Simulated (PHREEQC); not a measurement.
PHREEQC input (ion-association model, phreeqc.dat):

```
SOLUTION 1
  temp 85
  units mol/kgw
  pH 7 charge
  N(-3) 0.078
  Si 0.00026
  Na 0.00052
END
```

Output (species under 1e-12 mol/kgw left out):

```
Initial solution 1.

-----------------------------Solution composition------------------------------

	Elements           Molality       Moles

	N(-3)             7.800e-02   7.800e-02
	Na                5.200e-04   5.200e-04
	Si                2.600e-04   2.600e-04

----------------------------Description of solution----------------------------

                                       pH  =   9.612      Charge balance
                                       pe  =   4.000
    Specific Conductance (µS/cm,  85°C)  = 972
                        Density (g/cm³)  =   0.96819
                               Volume (L)  =   1.03429
                        Activity of water  =   0.999
                 Ionic strength (mol/kgw)  =   1.570e-03
                       Mass of water (kg)  =   1.000e+00
                 Total alkalinity (eq/kg)  =   7.852e-02
                       Temperature (°C)  =  85.00
                  Electrical balance (eq)  =   9.552e-16
 Percent error, 100*(Cat-|An|)/(Cat+|An|)  =   0.00
                               Iterations  =   8
                                  Total H  = 1.112497e+02
                                  Total O  = 5.550863e+01

----------------------------Distribution of species----------------------------

                                               Log       Log       Log    mole V
   Species          Molality    Activity  Molality  Activity     Gamma  cm³/mol

   OH-             1.377e-03   1.309e-03    -2.861    -2.883    -0.022     -4.90
   H+              2.560e-10   2.442e-10    -9.592    -9.612    -0.020      0.00
   H2O             5.551e+01   9.986e-01     1.744    -0.001     0.000     18.60
N(-3)         7.800e-02
   NH3             7.695e-02   7.698e-02    -1.114    -1.114     0.000     24.17
   NH4+            1.049e-03   9.966e-04    -2.979    -3.001    -0.022     17.76
Na            5.200e-04
   Na+             5.200e-04   4.948e-04    -3.284    -3.306    -0.022      0.15
Si            2.600e-04
   H3SiO4-         1.898e-04   1.805e-04    -3.722    -3.743    -0.022     27.15
   H4SiO4          6.927e-05   6.930e-05    -4.159    -4.159     0.000     49.23
   H2SiO4-2        9.519e-07   7.820e-07    -6.021    -6.107    -0.085     (0)

------------------------------Saturation indices-------------------------------

  Phase               SI** log IAP   log K(358 K,   1 atm)

  Chalcedony       -1.19     -4.16   -2.97  SiO2
  H2(g)           -27.47    -30.59   -3.12  H2
  H2O(g)           -0.25     -0.00    0.25  H2O
  NH3(g)           -1.91     -1.11    0.79  NH3
  O2(g)           -11.97    -15.08   -3.11  O2
  Quartz           -0.91     -4.16   -3.24  SiO2
  SiO2(a)          -1.86     -4.16   -2.30  SiO2

**For a gas, SI = log10(fugacity). Fugacity = pressure * phi / 1 atm.
  For ideal gases, phi = 1.
```

This is a speciation only: nothing precipitates in the calculation. Species that the database lacks are ignored. Constants without temperature data keep their 25 °C values here. Rows of some solids may be left out of the saturation table. The pe isn't typed and stays at its default of 4, so the indices of metals, sulfur and redox gases mean little. The printed conductance leaves out ions that have no diffusion coefficient in the database. Solids whose constants lack an enthalpy keep their 25 °C log K in the table.
